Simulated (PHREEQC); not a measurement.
Part of a PHREEQC output (ion-association model, wateq4f.dat) (species under 1e-09 mol/kgw left out):

```
Initial solution 1.

-----------------------------Solution composition------------------------------

	Elements           Molality       Moles

	Cl                3.200e-03   3.200e-03
	Na                4.720e-03   4.720e-03
	P                 2.800e-03   2.800e-03
	Se(4)             7.600e-04   7.600e-04

----------------------------Description of solution----------------------------

                                       pH  =   2.901      Charge balance
                                       pe  =   4.000
                        Activity of water  =   1.000
                 Ionic strength (mol/kgw)  =   6.073e-03
                       Mass of water (kg)  =   1.000e+00
                 Total alkalinity (eq/kg)  =  -2.800e-03
                       Temperature (°C)  =  20.00
                  Electrical balance (eq)  =   2.321e-14
 Percent error, 100*(Cat-|An|)/(Cat+|An|)  =   0.00
                               Iterations  =  10
                                  Total H  = 1.110208e+02
                                  Total O  = 5.551970e+01

----------------------------Distribution of species----------------------------

                                               Log       Log       Log    mole V
   Species          Molality    Activity  Molality  Activity     Gamma  cm³/mol

   H+              1.353e-03   1.257e-03    -2.869    -2.901    -0.032      0.00
   H2O             5.551e+01   9.998e-01     1.744    -0.000     0.000     18.05
Cl            3.200e-03
   Cl-             3.200e-03   2.945e-03    -2.495    -2.531    -0.036     (0)
Na            4.720e-03
   Na+             4.720e-03   4.351e-03    -2.326    -2.361    -0.035     (0)
P             2.800e-03
   H2PO4-          2.412e-03   2.227e-03    -2.618    -2.652    -0.035     (0)
   H3PO4           3.874e-04   3.880e-04    -3.412    -3.411     0.001     (0)
   HPO4-2          1.475e-07   1.069e-07    -6.831    -6.971    -0.140     (0)
Se(4)         7.600e-04
   HSeO3-          4.605e-04   4.242e-04    -3.337    -3.372    -0.036     (0)
   H2SeO3          2.995e-04   2.999e-04    -3.524    -3.523     0.001     (0)
   SeO3-2          1.482e-09   1.067e-09    -8.829    -8.972    -0.143     (0)

------------------------------Saturation indices-------------------------------

  Phase               SI** log IAP   log K(293 K,   1 atm)

  H2(g)           -13.80    -16.93   -3.13  H2
  H2O(g)           -1.64     -0.00    1.64  H2O
  Halite           -6.46     -4.89    1.57  NaCl
  O2(g)           -57.31    -60.16   -2.85  O2
  SeO2             -6.39    -14.77   -8.38  SeO2

**For a gas, SI = log10(fugacity). Fugacity = pressure * phi / 1 atm.
  For ideal gases, phi = 1.
```

Problem. What share of the P does its main species hold, and what mean charge does dissolved P carry?

Solution. H2PO4- holds 86 % of the P; over all its species the charge per P is -0.86.

No solid was allowed to form. H3PO4, which wateq4f.dat lacks, is added to it with the constant of phreeqc.dat. Rows of some solids may be left out of the saturation table. The pe isn't typed and stays at its default of 4, so the indices of metals, sulfur and redox gases mean little.
